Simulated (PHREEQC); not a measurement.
Part of a PHREEQC output (ion-association model, wateq4f.dat) (species under 1e-09 mol/kgw left out):

```
Initial solution 1.

-----------------------------Solution composition------------------------------

	Elements           Molality       Moles

	F                 5.661e-01   5.661e-01
	Na                8.200e-05   8.200e-05
	P                 7.200e-05   7.200e-05
	Si                8.600e-02   8.600e-02

----------------------------Description of solution----------------------------

                                       pH  =   0.867      Charge balance
                                       pe  =   4.000
                        Activity of water  =   0.995
                 Ionic strength (mol/kgw)  =   2.584e-01
                       Mass of water (kg)  =   1.000e+00
                 Total alkalinity (eq/kg)  =  -5.661e-01
                       Temperature (°C)  =  25.00
                  Electrical balance (eq)  =  -1.915e-15
 Percent error, 100*(Cat-|An|)/(Cat+|An|)  =  -0.00
                               Iterations  =  11
                                  Total H  = 1.112347e+02
                                  Total O  = 5.550651e+01

----------------------------Distribution of species----------------------------

                                               Log       Log       Log    mole V
   Species          Molality    Activity  Molality  Activity     Gamma  cm³/mol

   H+              1.723e-01   1.357e-01    -0.764    -0.867    -0.104      0.00
   H2O             5.551e+01   9.948e-01     1.744    -0.002     0.000     18.07
F             5.661e-01
   SiF6-2          8.600e-02   2.341e-02    -1.066    -1.631    -0.565     (0)
   HF              4.057e-02   4.306e-02    -1.392    -1.366     0.026     (0)
   H2F2            4.552e-03   4.831e-03    -2.342    -2.316     0.026     (0)
   F-              3.083e-04   2.115e-04    -3.511    -3.675    -0.164     (0)
   HF2-            5.094e-05   3.495e-05    -4.293    -4.457    -0.164     (0)
   NaF             6.875e-09   7.296e-09    -8.163    -8.137     0.026     (0)
Na            8.200e-05
   Na+             8.199e-05   5.994e-05    -4.086    -4.222    -0.136     (0)
   NaF             6.875e-09   7.296e-09    -8.163    -8.137     0.026     (0)
P             7.200e-05
   H3PO4           6.712e-05   7.123e-05    -4.173    -4.147     0.026     (0)
   H2PO4-          4.879e-06   3.565e-06    -5.312    -5.448    -0.136     (0)
Si            8.600e-02
   SiF6-2          8.600e-02   2.341e-02    -1.066    -1.631    -0.565     (0)
   H4SiO4          4.695e-07   4.983e-07    -6.328    -6.303     0.026     (0)

------------------------------Saturation indices-------------------------------

  Phase               SI** log IAP   log K(298 K,   1 atm)

  Chalcedony       -2.75     -6.30   -3.55  SiO2
  Cristobalite     -2.71     -6.30   -3.59  SiO2
  H2(g)            -9.73    -12.88   -3.15  H2
  H2O(g)           -1.51     -0.00    1.51  H2O
  O2(g)           -63.72    -66.62   -2.89  O2
  Quartz           -2.32     -6.30   -3.98  SiO2
  Silicagel        -3.28     -6.30   -3.02  SiO2
  SiO2(a)          -3.59     -6.30   -2.71  SiO2

**For a gas, SI = log10(fugacity). Fugacity = pressure * phi / 1 atm.
  For ideal gases, phi = 1.
```

Q: What share of the P does its main species hold, and what mean charge does dissolved P carry?

A: H3PO4 holds 93 % of the P; over all its species the charge per P is -0.07.

This is a speciation only: nothing precipitates in the calculation. H3PO4, which wateq4f.dat lacks, is added to it with the constant of phreeqc.dat. SiF6-2 is the database's only silicon fluoride. Rows of some solids may be left out of the saturation table. The pe isn't typed and stays at its default of 4, so the indices of metals, sulfur and redox gases mean little.
